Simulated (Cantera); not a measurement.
Input (Python, Cantera) and output of one run.

```python
import numpy as np
import cantera as ct

gas_names = """
    H HO2 H2 H2O H2O2 O OH O2 O3 Si SiH SiH2 SiH3 SiH4 SiO SiO2 Si2 Si3
""".split()
cond_names = """
    H2O(s) H2O(L) Si(cr) Si(L) SiO2(Lqz) SiO2(hqz) SiO2(L)
""".split()


# ... load() reads the species with a 1 bar reference pressure and builds the phases ...
atoms = {
    'Si2H6': {'Si': 2, 'H': 6},
    'H2O': {'H': 2, 'O': 1},
    'H2': {'H': 2},
}
top_T = {}  # K; cautious upper limits of use, not melting points


# ... equilibrate(T, P, feed) seeds the gas with the atoms and calls Mixture.equilibrate('TP', solver="vcs", rtol=1e-11, max_steps=5000) ...
results = []
feed = {'Si2H6': 1, 'H2O': 15, 'H2': 17}  # mol
for P in [5, 15, 45, 140, 410, 1200, 3700, 11000, 33000, 100000]:
    for T in [1400, 1450, 1500, 1550, 1600, 1650, 1700, 1750, 1800, 1850, 1900, 1950, 2000, 2050]:
        mix = equilibrate(T, P, feed)
        results.append((T, P, feed, dict(zip(mix.species_names, mix.species_moles))))

for T, P, feed, n in results:
    print(f"{T:7g} {P:10.4g}  " + (" + ".join(c for c in cond_names if n.get(c, 0) > 1e-12) or "gas only"))
```

Output:

```
   1400          5  SiO2(hqz)
   1450          5  SiO2(hqz)
   1500          5  SiO2(hqz)
   1550          5  SiO2(hqz)
   1600          5  SiO2(hqz)
   1650          5  SiO2(hqz)
   1700          5  SiO2(L)
   1750          5  SiO2(L)
   1800          5  gas only
   1850          5  gas only
   1900          5  gas only
   1950          5  gas only
   2000          5  gas only
   2050          5  gas only
   1400         15  SiO2(hqz)
   1450         15  SiO2(hqz)
   1500         15  SiO2(hqz)
   1550         15  SiO2(hqz)
   1600         15  SiO2(hqz)
   1650         15  SiO2(hqz)
   1700         15  SiO2(L)
   1750         15  SiO2(L)
   1800         15  SiO2(L)
   1850         15  gas only
   1900         15  gas only
   1950         15  gas only
   2000         15  gas only
   2050         15  gas only
   1400         45  SiO2(hqz)
   1450         45  SiO2(hqz)
   1500         45  SiO2(hqz)
   1550         45  SiO2(hqz)
   1600         45  SiO2(hqz)
   1650         45  SiO2(hqz)
   1700         45  SiO2(L)
   1750         45  SiO2(L)
   1800         45  SiO2(L)
   1850         45  SiO2(L)
   1900         45  SiO2(L)
   1950         45  gas only
   2000         45  gas only
   2050         45  gas only
   1400        140  SiO2(hqz)
   1450        140  SiO2(hqz)
   1500        140  SiO2(hqz)
   1550        140  SiO2(hqz)
   1600        140  SiO2(hqz)
   1650        140  SiO2(hqz)
   1700        140  SiO2(L)
   1750        140  SiO2(L)
   1800        140  SiO2(L)
   1850        140  SiO2(L)
   1900        140  SiO2(L)
   1950        140  SiO2(L)
   2000        140  gas only
   2050        140  gas only
   1400        410  SiO2(hqz)
   1450        410  SiO2(hqz)
   1500        410  SiO2(hqz)
   1550        410  SiO2(hqz)
   1600        410  SiO2(hqz)
   1650        410  SiO2(hqz)
   1700        410  SiO2(L)
   1750        410  SiO2(L)
   1800        410  SiO2(L)
   1850        410  SiO2(L)
   1900        410  SiO2(L)
   1950        410  SiO2(L)
   2000        410  SiO2(L)
   2050        410  gas only
   1400       1200  SiO2(hqz)
   1450       1200  SiO2(hqz)
   1500       1200  SiO2(hqz)
   1550       1200  SiO2(hqz)
   1600       1200  SiO2(hqz)
   1650       1200  SiO2(hqz)
   1700       1200  SiO2(L)
   1750       1200  SiO2(L)
   1800       1200  SiO2(L)
   1850       1200  SiO2(L)
   1900       1200  SiO2(L)
   1950       1200  SiO2(L)
   2000       1200  SiO2(L)
   2050       1200  SiO2(L)
   1400       3700  SiO2(hqz)
   1450       3700  SiO2(hqz)
   1500       3700  SiO2(hqz)
   1550       3700  SiO2(hqz)
   1600       3700  SiO2(hqz)
   1650       3700  SiO2(hqz)
   1700       3700  SiO2(L)
   1750       3700  SiO2(L)
   1800       3700  SiO2(L)
   1850       3700  SiO2(L)
   1900       3700  SiO2(L)
   1950       3700  SiO2(L)
   2000       3700  SiO2(L)
   2050       3700  SiO2(L)
   1400    1.1e+04  SiO2(hqz)
   1450    1.1e+04  SiO2(hqz)
   1500    1.1e+04  SiO2(hqz)
   1550    1.1e+04  SiO2(hqz)
   1600    1.1e+04  SiO2(hqz)
   1650    1.1e+04  SiO2(hqz)
   1700    1.1e+04  SiO2(L)
   1750    1.1e+04  SiO2(L)
   1800    1.1e+04  SiO2(L)
   1850    1.1e+04  SiO2(L)
   1900    1.1e+04  SiO2(L)
   1950    1.1e+04  SiO2(L)
   2000    1.1e+04  SiO2(L)
   2050    1.1e+04  SiO2(L)
   1400    3.3e+04  SiO2(hqz)
   1450    3.3e+04  SiO2(hqz)
   1500    3.3e+04  SiO2(hqz)
   1550    3.3e+04  SiO2(hqz)
   1600    3.3e+04  SiO2(hqz)
   1650    3.3e+04  SiO2(hqz)
   1700    3.3e+04  SiO2(L)
   1750    3.3e+04  SiO2(L)
   1800    3.3e+04  SiO2(L)
   1850    3.3e+04  SiO2(L)
   1900    3.3e+04  SiO2(L)
   1950    3.3e+04  SiO2(L)
   2000    3.3e+04  SiO2(L)
   2050    3.3e+04  SiO2(L)
   1400      1e+05  SiO2(hqz)
   1450      1e+05  SiO2(hqz)
   1500      1e+05  SiO2(hqz)
   1550      1e+05  SiO2(hqz)
   1600      1e+05  SiO2(hqz)
   1650      1e+05  SiO2(hqz)
   1700      1e+05  SiO2(L)
   1750      1e+05  SiO2(L)
   1800      1e+05  SiO2(L)
   1850      1e+05  SiO2(L)
   1900      1e+05  SiO2(L)
   1950      1e+05  SiO2(L)
   2000      1e+05  SiO2(L)
   2050      1e+05  SiO2(L)
```

Method: chemical equilibrium by Gibbs-energy minimisation in Cantera with the NASA 1993 tables (ideal gas, pure condensed phases). The feed counts by its element totals alone. The tables hold silica as quartz up to 1696 K and as liquid above; real silica turns to tridymite and cristobalite and melts near 1996 K. Gases not in the tables: Si(OH)4.
